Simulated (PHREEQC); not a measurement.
NaOH is added in steps, without added water, to 1 kg of water holding 0.0048 mol KH2PO4, 0.049 mol HF and 0.00014 mol H4SiO4, at 30 °C. O2 is buffered at 0.21 atm. No CO2 enters from the air. The run lets SiO2(a) precipitate or redissolve, and no other solid.

Base run: PHREEQC, ion-association model, phreeqc.dat. Each further column changes one thing. The table gives F- (mol/kgw).

```csv
NaOH added (mol),base,H4SiO4 from 0.00014 to 0.00028 mol/kgw,HF from 0.049 to 0.098 mol/kgw,no solid may form
0,0.00584,0.00569,0.00779,0.00584
0.007375,0.00975,0.00954,0.0111,0.00975
0.01475,0.0150,0.0147,(withheld),0.0150
0.02212,0.0211,0.0208,(withheld),0.0211
0.0295,0.0278,0.0276,(withheld),0.0278
0.03687,0.0351,0.0349,0.0317,0.0351
0.04425,0.0427,0.0425,(withheld),0.0427
0.05162,0.0480,0.0480,(withheld),0.0480
0.059,0.0480,0.0480,0.0520,0.0480
```

**Question.** What belongs in the gaps?

**Answer.** 
- 0.01475, HF from 0.049 to 0.098 mol/kgw: 0.0153
- 0.02212, HF from 0.049 to 0.098 mol/kgw: 0.0202
- 0.0295, HF from 0.049 to 0.098 mol/kgw: 0.0257
- 0.04425, HF from 0.049 to 0.098 mol/kgw: 0.0381
- 0.05162, HF from 0.049 to 0.098 mol/kgw: 0.0448

SiF6-2 is the database's only silicon fluoride.
